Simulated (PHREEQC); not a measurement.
PHREEQC input (ion-association model, phreeqc.dat):

```
SOLUTION 1
  temp 25
  units mol/kgw
  pH 7 charge
  Cl 0.011
  S(6) 0.0031
  Cu(2) 0.00058
  Fe(3) 0.00168
END
```

Output (species under 1e-12 mol/kgw left out):

```
Initial solution 1.

-----------------------------Solution composition------------------------------

	Elements           Molality       Moles

	Cl                1.100e-02   1.100e-02
	Cu(2)             5.800e-04   5.800e-04
	Fe(3)             1.680e-03   1.680e-03
	S(6)              3.100e-03   3.100e-03

----------------------------Description of solution----------------------------

                                       pH  =   2.032      Charge balance
                                       pe  =   4.000
    Specific Conductance (µS/cm,  25°C)  = 4323
                        Density (g/cm³)  =   0.99764
                               Volume (L)  =   1.00320
                        Activity of water  =   1.000
                 Ionic strength (mol/kgw)  =   1.696e-02
                       Mass of water (kg)  =   1.000e+00
                 Total alkalinity (eq/kg)  =  -1.436e-02
                       Temperature (°C)  =  25.00
                  Electrical balance (eq)  =   2.666e-12
 Percent error, 100*(Cat-|An|)/(Cat+|An|)  =   0.00
                               Iterations  =  12
                                  Total H  = 1.110237e+02
                                  Total O  = 5.551877e+01

----------------------------Distribution of species----------------------------

                                               Log       Log       Log    mole V
   Species          Molality    Activity  Molality  Activity     Gamma  cm³/mol

   H+              1.038e-02   9.299e-03    -1.984    -2.032    -0.048      0.00
   OH-             1.243e-12   1.088e-12   -11.906   -11.963    -0.058     -4.00
   H2O             5.551e+01   9.996e-01     1.744    -0.000     0.000     18.07
Cl            1.100e-02
   Cl-             1.093e-02   9.579e-03    -1.961    -2.019    -0.057     18.17
   FeCl+2          5.896e-05   3.562e-05    -4.229    -4.448    -0.219     (0)
   CuCl+           9.465e-06   8.307e-06    -5.024    -5.081    -0.057      0.73
   FeCl2+          1.729e-06   1.524e-06    -5.762    -5.817    -0.055     (0)
   CuCl2           4.257e-08   4.273e-08    -7.371    -7.369     0.002     31.02
   FeCl3           1.454e-09   1.460e-09    -8.837    -8.836     0.002     (0)
   CuCl3-          1.655e-12   1.452e-12   -11.781   -11.838    -0.057     (0)
Cu(2)         5.800e-04
   Cu+2            5.242e-04   3.222e-04    -3.281    -3.492    -0.211    -26.32
   CuSO4           4.629e-05   4.648e-05    -4.334    -4.333     0.002     13.09
   CuCl+           9.465e-06   8.307e-06    -5.024    -5.081    -0.057      0.73
   CuCl2           4.257e-08   4.273e-08    -7.371    -7.369     0.002     31.02
   CuOH+           3.946e-10   3.463e-10    -9.404    -9.461    -0.057     (0)
   CuCl3-          1.655e-12   1.452e-12   -11.781   -11.838    -0.057     (0)
Fe(3)         1.680e-03
   FeSO4+          1.082e-03   9.539e-04    -2.966    -3.020    -0.055     (0)
   Fe+3            3.326e-04   1.231e-04    -3.478    -3.910    -0.432     (0)
   FeOH+2          1.415e-04   8.546e-05    -3.849    -4.068    -0.219     (0)
   FeCl+2          5.896e-05   3.562e-05    -4.229    -4.448    -0.219     (0)
   FeHSO4+2        3.985e-05   2.375e-05    -4.400    -4.624    -0.225     (0)
   Fe(SO4)2-       1.678e-05   1.475e-05    -4.775    -4.831    -0.056     (0)
   Fe(OH)2+        3.444e-06   3.042e-06    -5.463    -5.517    -0.054     (0)
   FeCl2+          1.729e-06   1.524e-06    -5.762    -5.817    -0.055     (0)
   Fe2(OH)2+4      1.557e-06   1.966e-07    -5.808    -6.706    -0.899     (0)
   Fe3(OH)4+5      3.169e-09   1.249e-10    -8.499    -9.903    -1.404     (0)
   FeCl3           1.454e-09   1.460e-09    -8.837    -8.836     0.002     (0)
   Fe(OH)3         4.196e-11   4.212e-11   -10.377   -10.375     0.002     (0)
S(6)          3.100e-03
   SO4-2           1.171e-03   7.065e-04    -2.931    -3.151    -0.220     14.88
   FeSO4+          1.082e-03   9.539e-04    -2.966    -3.020    -0.055     (0)
   HSO4-           7.270e-04   6.388e-04    -3.138    -3.195    -0.056     40.37
   CuSO4           4.629e-05   4.648e-05    -4.334    -4.333     0.002     13.09
   FeHSO4+2        3.985e-05   2.375e-05    -4.400    -4.624    -0.225     (0)
   Fe(SO4)2-       1.678e-05   1.475e-05    -4.775    -4.831    -0.056     (0)

------------------------------Saturation indices-------------------------------

  Phase               SI** log IAP   log K(298 K,   1 atm)

  Fe(OH)3(a)       -2.71      2.18    4.89  Fe(OH)3
  Goethite          3.18      2.18   -1.00  FeOOH
  H2(g)           -12.11    -15.21   -3.10  H2
  H2O(g)           -1.50     -0.00    1.50  H2O
  Hematite          8.38      4.37   -4.01  Fe2O3
  O2(g)           -59.06    -61.95   -2.89  O2

**For a gas, SI = log10(fugacity). Fugacity = pressure * phi / 1 atm.
  For ideal gases, phi = 1.
```

No solid was allowed to form. Saturation is exceeded, for instance for Hematite (slow to form), Goethite (slow to form); the values hold only as long as no solid forms. Rows of some solids may be left out of the saturation table. The pe isn't typed and stays at its default of 4, so the indices of metals, sulfur and redox gases mean little. The printed conductance leaves out ions that have no diffusion coefficient in the database.
